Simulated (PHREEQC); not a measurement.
PHREEQC input (ion-association model, phreeqc.dat):

```
SOLUTION 1
  temp 25
  units mol/kgw
  pH 7 charge
  Cl 0.00239
  Na 7e-05
  Sr 0.00081
  Li 0.0007
END
```

Output:

```
Initial solution 1.

-----------------------------Solution composition------------------------------

	Elements           Molality       Moles

	Cl                2.390e-03   2.390e-03
	Li                7.000e-04   7.000e-04
	Na                7.000e-05   7.000e-05
	Sr                8.100e-04   8.100e-04

----------------------------Description of solution----------------------------

                                       pH  =   6.996      Charge balance
                                       pe  =   4.000
    Specific Conductance (µS/cm,  25°C)  = 292
                        Density (g/cm³)  =   0.99718
                               Volume (L)  =   1.00299
                        Activity of water  =   1.000
                 Ionic strength (mol/kgw)  =   3.200e-03
                       Mass of water (kg)  =   1.000e+00
                 Total alkalinity (eq/kg)  =  -3.173e-19
                       Temperature (°C)  =  25.00
                  Electrical balance (eq)  =   1.585e-16
 Percent error, 100*(Cat-|An|)/(Cat+|An|)  =   0.00
                               Iterations  =   4
                                  Total H  = 1.110124e+02
                                  Total O  = 5.550622e+01

----------------------------Distribution of species----------------------------

                                               Log       Log       Log    mole V
   Species          Molality    Activity  Molality  Activity     Gamma  cm³/mol

   H+              1.070e-07   1.010e-07    -6.971    -6.996    -0.025      0.00
   OH-             1.066e-07   1.002e-07    -6.972    -6.999    -0.027     -4.08
   H2O             5.551e+01   9.999e-01     1.744    -0.000     0.000     18.07
Cl            2.390e-03
   Cl-             2.390e-03   2.246e-03    -2.622    -2.649    -0.027     18.10
H(0)          1.444e-25
   H2              7.222e-26   7.227e-26   -25.141   -25.141     0.000     28.61
Li            7.000e-04
   Li+             7.000e-04   6.594e-04    -3.155    -3.181    -0.026     -1.39
Na            7.000e-05
   Na+             7.000e-05   6.585e-05    -4.155    -4.181    -0.027     -1.44
   NaOH            6.591e-22   6.596e-22   -21.181   -21.181     0.000     (0)
O(0)          0.000e+00
   O2              0.000e+00   0.000e+00   -42.098   -42.098     0.000     30.40
Sr            8.100e-04
   Sr+2            8.100e-04   6.364e-04    -3.092    -3.196    -0.105    -17.71
   SrOH+           3.433e-10   3.230e-10    -9.464    -9.491    -0.026     (0)

------------------------------Saturation indices-------------------------------

  Phase               SI** log IAP   log K(298 K,   1 atm)

  H2(g)           -22.04    -25.14   -3.10  H2
  H2O(g)           -1.50     -0.00    1.50  H2O
  Halite           -8.40     -6.83    1.57  NaCl
  O2(g)           -39.21    -42.10   -2.89  O2

**For a gas, SI = log10(fugacity). Fugacity = pressure * phi / 1 atm.
  For ideal gases, phi = 1.
```

Precipitation was switched off in this run. Rows of some solids may be left out of the saturation table. The pe isn't typed and stays at its default of 4, so the indices of metals, sulfur and redox gases mean little.
